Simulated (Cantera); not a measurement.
Cantera run:

```python
import numpy as np
import cantera as ct

gas_names = """
    O3 H2
""".split()
cond_names = """
    Li2O(s) Li2O(L) LiOH(s) LiOH(L)
""".split()


def load(file, names, dense=False):
    # The tables refer to 1 bar. Condensed volumes are neglected.
    table = {s.name: s for s in ct.Species.list_from_file(file)}
    out = []
    for n in names:
        d = dict(table[n].input_data)
        d["thermo"] = dict(d["thermo"], **{"reference-pressure": 1e5})
        if dense:
            d["equation-of-state"] = {"model": "constant-volume", "density": "1e6 g/cm^3"}
        out.append(ct.Species.from_dict(d))
    return out


species = {s.name: s for s in load("nasa_gas.yaml", gas_names) + load("nasa_condensed.yaml", cond_names)}
# Each term lists the table entries of one substance; the one whose range holds T is used.
reactions = {
    '3 Li2O + O3(g) + 3 H2(g) = 6 LiOH':
        [(-3, ['Li2O(s)', 'Li2O(L)']), (-1, ['O3']), (-3, ['H2']), (6, ['LiOH(s)', 'LiOH(L)'])],
}


def pick(names, T):
    return next(species[n] for n in names if species[n].thermo.min_temp <= T <= species[n].thermo.max_temp)


results = []
for label, terms in reactions.items():
    print(label)
    print("     T/K   dH/kJ  dS/(J/K)   dG/kJ   log10 K")
    for T in [300, 1123, 1173, 1223, 1273, 1323, 1373, 1423, 1473, 1523]:
        used = [(nu, pick(names, T)) for nu, names in terms]
        dH = sum(nu * s.thermo.h(T) for nu, s in used) / 1e6
        dS = sum(nu * s.thermo.s(T) for nu, s in used) / 1e3
        dG = dH - T * dS / 1e3
        logK = -dG * 1e6 / (ct.gas_constant * T * np.log(10))
        results.append((label, T, dH, dS, dG, logK, [s.name for _, s in used]))
        print(f"{T:8g} {dH:8.1f} {dS:8.1f} {dG:8.1f} {logK:8.2f}")
```

Result:

```
3 Li2O + O3(g) + 3 H2(g) = 6 LiOH
     T/K   dH/kJ  dS/(J/K)   dG/kJ   log10 K
     300  -1255.3   -487.2  -1109.2   193.12
    1123  -1066.3   -234.6   -802.9    37.34
    1173  -1061.1   -230.1   -791.2    35.23
    1223  -1056.1   -225.9   -779.8    33.31
    1273  -1051.3   -222.1   -768.6    31.54
    1323  -1046.7   -218.5   -757.6    29.91
    1373  -1042.3   -215.3   -746.8    28.41
    1423  -1038.1   -212.2   -736.1    27.02
    1473  -1034.0   -209.4   -725.6    25.73
    1523  -1030.1   -206.8   -715.2    24.53
```

Source: NASA polynomial tables (part measured, part estimated), evaluated in Cantera. Condensed species are held in their standard states even where they would react or evaporate.
